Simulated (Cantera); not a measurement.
Source: NASA polynomial tables (part measured, part estimated), evaluated in Cantera. Values are per mole of reaction as written; species without (g) are pure solids or liquids, kept so even where they would boil at 1 bar.

**Question.** Between 300 and 975 K, where is each reaction favourable under standard conditions?
- 3 OH(g) + Cr2N → NH3(g) + 2 Cr + O3(g)

**Answer.** 
- 3 OH(g) + Cr2N → NH3(g) + 2 Cr + O3(g): ΔG° is 144 kJ at 300 K and 249 kJ at 975 K; it stays positive (K < 1). ΔH° is 91 kJ and ΔS° -162 J/K at 975 K.
